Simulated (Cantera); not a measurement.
A perfectly stirred reactor is fed with C2H4 : O2 : N2 = 1 : 1.67 : 13.5 (molar parts), equivalence ratio 1.8, at 0.370 bar; it is adiabatic with a 348 K inlet, and is followed from long to short residence time, starting on the burning branch (τ in s: 0.11, 0.055, 0.027, 0.013, 0.0063, 0.0031, 0.0015, 0.00072, 0.00035, 0.00017, 8.2e-05, 4e-05).

Model: GRI-Mech 3.0 (53 species, 325 reactions), integrated in Cantera. GRI-Mech 3.0 was tuned for natural gas; its chemistry of ethylene as a main component is partial and can be far from experiment.

### Question
What does this change do: pressure from 0.370 bar to 10.0 bar?

### Answer
```csv
quantity,before,after
"blow-out, bracketed by the residence times tried","burning at 13.0 ms, out at 6.30 ms","burning at 0.720 ms, out at 0.350 ms"
x(C2H4) at τ = 0.110 s,0.000919,0.00161
x(O2) at τ = 0.110 s,0.00246,0.00120
x(O) at τ = 0.110 s,8.50e-7,2.29e-8
x(CH2) at τ = 0.110 s,1.04e-6,2.05e-8
x(H2) at τ = 0.110 s,0.0380,0.0314
x(C2H4) at τ = 1.50 ms,0.0618,0.00813
x(O2) at τ = 1.50 ms,0.103,0.0113
x(O) at τ = 1.50 ms,<1e-12,1.44e-6
x(CH2) at τ = 1.50 ms,<1e-12,1.52e-7
x(H2) at τ = 1.50 ms,<1e-12,0.0242
```

### Question
What does this change do: inlet temperature 348 to 473 K?

### Answer
| quantity | before | after |
|---|---|---|
| blow-out, bracketed by the residence times tried | burning at 13.0 ms, out at 6.30 ms | burning at 3.10 ms, out at 1.50 ms |
| x(C2H4) at τ = 0.110 s | 0.000919 | 0.000386 |
| x(O2) at τ = 0.110 s | 0.00246 | 0.00137 |
| x(O) at τ = 0.110 s | 8.50e-7 | 8.13e-7 |
| x(CH2) at τ = 0.110 s | 1.04e-6 | 1.54e-6 |
| x(H2) at τ = 0.110 s | 0.0380 | 0.0395 |
| x(C2H4) at τ = 1.50 ms | 0.0618 | 0.0618 |
| x(O2) at τ = 1.50 ms | 0.103 | 0.103 |
| x(O) at τ = 1.50 ms | <1e-12 | <1e-12 |
| x(CH2) at τ = 1.50 ms | <1e-12 | <1e-12 |
| x(H2) at τ = 1.50 ms | <1e-12 | <1e-12 |
